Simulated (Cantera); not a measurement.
An adiabatic, constant-volume homogeneous reactor starts with CH₃OH : O₂ : N₂ : H₂O = 1 : 0.75 : 2.82 : 0.41 (molar parts), equivalence ratio 2.0, at 1625 K and 100000 Pa. Integrator tolerance rtol = 1e-08.

Model: GRI-Mech 3.0 (53 species, 325 reactions), integrated in Cantera. GRI-Mech 3.0 was tuned for natural gas; its chemistry of methanol as a main component is partial and can be far from experiment.

### Question
What does this change do: pressure from 100000 Pa to 44000 Pa?

### Answer
```
quantity                                                              before                                    after
---------------------------------  -----------------------------------------  ---------------------------------------
time of steepest temperature rise                                    43.6 µs                                  93.9 µs
temperature at 0.500 s                                                2792 K                                   2735 K
equilibrium temperature                                               2792 K                                   2735 K
x(CH₃OH) at 0.500 s                    <1e-12 (gas-phase equilibrium <1e-12)    <1e-12 (gas-phase equilibrium <1e-12)
x(O₂) at 0.500 s                   0.000935 (gas-phase equilibrium 0.000935)  0.00133 (gas-phase equilibrium 0.00133)
x(H₂O) at 0.500 s                        0.248 (gas-phase equilibrium 0.248)      0.244 (gas-phase equilibrium 0.244)
x(CH₂CO) at 0.500 s                    <1e-12 (gas-phase equilibrium <1e-12)    <1e-12 (gas-phase equilibrium <1e-12)
x(C₂H₆) at 0.500 s                     <1e-12 (gas-phase equilibrium <1e-12)    <1e-12 (gas-phase equilibrium <1e-12)
x(HCO) at 0.500 s                    4.71e-7 (gas-phase equilibrium 4.71e-7)  2.69e-7 (gas-phase equilibrium 2.69e-7)
x(H₂O₂) at 0.500 s                   1.39e-7 (gas-phase equilibrium 1.39e-7)  9.70e-8 (gas-phase equilibrium 9.70e-8)
```
